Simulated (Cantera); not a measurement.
Source: NASA polynomial tables (part measured, part estimated), evaluated in Cantera. Values are per mole of reaction as written; species without (g) are pure solids or liquids, kept so even where they would boil at 1 bar.

### Question
Between 450 and 950 K, where is each reaction favourable under standard conditions?
- 2 SF₆(g) + 3 H₂(g) + 6 K(g) → 6 KHF₂ + S₂(g)
- 2 K + H₂(g) + 4 F(g) → 2 KHF₂

### Answer
- 2 SF₆(g) + 3 H₂(g) + 6 K(g) → 6 KHF₂ + S₂(g): ΔG° is -3068 kJ at 450 K and -2685 kJ at 950 K; it stays negative (K > 1). ΔH° is -3347 kJ and ΔS° -697 J/K at 950 K.
- 2 K + H₂(g) + 4 F(g) → 2 KHF₂: ΔG° is -1869 kJ at 450 K and -1556 kJ at 950 K; it stays negative (K > 1). ΔH° is -2136 kJ and ΔS° -611 J/K at 950 K.
